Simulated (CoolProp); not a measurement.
A single-stage vapour-compression cycle with the fluid: evaporating at 269.15 K (dew point), condensing at 290.15 K (bubble point), superheat 8 K, subcooling 2 K, compressor efficiency 0.85, no pressure losses. The same conditions are run with several fluids, on thermodynamics alone (safety and materials aside).

Values from CoolProp's reference Helmholtz-energy equation of state of each fluid (isopentane: Lemmon 2006; sulfur dioxide: Gao 2016; nitrous oxide: Lemmon 2006; neopentane: Lemmon 2006; R236FA: Pan 2012; CHF3 (R23): Penoncello 2003).

```
fluid           cooling COP  pressure ratio  discharge temperature (K)  refrigerating effect (kJ/kg)  volumetric capacity (kJ/m³)
--------------  -----------  --------------  -------------------------  ----------------------------  ---------------------------
isopentane             10.3            2.37                      298.7                           337                          311
sulfur dioxide         9.97            2.26                      336.8                           363                         1370
nitrous oxide          8.22            1.68                      317.5                           211                        14800
neopentane             10.2            2.18                      296.7                           297                          578
R236FA                 10.1            2.26                      297.4                           144                          902
CHF3 (R23)             7.68            1.73                      311.8                           121                        11400
```
